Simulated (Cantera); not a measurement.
Input: 1 mol C2H4, a varied amount of O2, 0.26 mol N2, equilibrated at 2975 K and 15.0 Pa.

Method: chemical equilibrium by Gibbs-energy minimisation in Cantera with the NASA 1993 tables (ideal gas, pure condensed phases). Candidate condensed phases: C, C6H6, C7H8, C8H18, H2O; 136 gas species. Rates play no part.

x: gas mole fraction; nothing condenses.

```csv
n(O2) (mol),x H,x CO,x O,x C,x C3,x N2,x C2,x CN
0.046,0.739,0.0172,1.93e-9,0.0931,0.0683,0.0400,0.0197,0.0161
0.062,0.737,0.0231,2.61e-9,0.0923,0.0664,0.0399,0.0194,0.0160
0.085,0.733,0.0316,3.61e-9,0.0910,0.0639,0.0398,0.0188,0.0157
0.12,0.728,(withheld),(withheld),0.0892,0.0600,0.0396,0.0181,0.0154
0.16,0.721,0.0584,7.00e-9,0.0870,0.0557,0.0394,0.0172,0.0150
0.21,0.714,(withheld),(withheld),0.0842,(withheld),0.0392,0.0161,0.0144
0.29,0.703,0.103,1.35e-8,0.0796,0.0426,0.0389,0.0144,0.0136
0.39,0.689,0.136,1.93e-8,0.0733,0.0334,0.0386,0.0122,0.0125
0.54,0.671,0.183,3.04e-8,0.0628,0.0210,0.0384,0.00898,0.0107
0.73,0.651,0.240,5.45e-8,0.0459,0.00820,0.0385,0.00480,0.00781
0.99,0.635,0.317,1.24e-6,0.00267,1.61e-6,0.0413,1.62e-5,0.000470
1.3,0.580,0.292,0.0866,3.52e-8,<1e-12,0.0378,<1e-12,5.92e-9
1.8,0.506,0.255,0.201,1.32e-8,<1e-12,0.0329,<1e-12,2.07e-9
```

Task: Complete the blanks.

Result: 
- 0.12, x CO: 0.0442
- 0.12, x O: 5.17e-9
- 0.21, x CO: 0.0759
- 0.21, x O: 9.39e-9
- 0.21, x C3: 0.0505
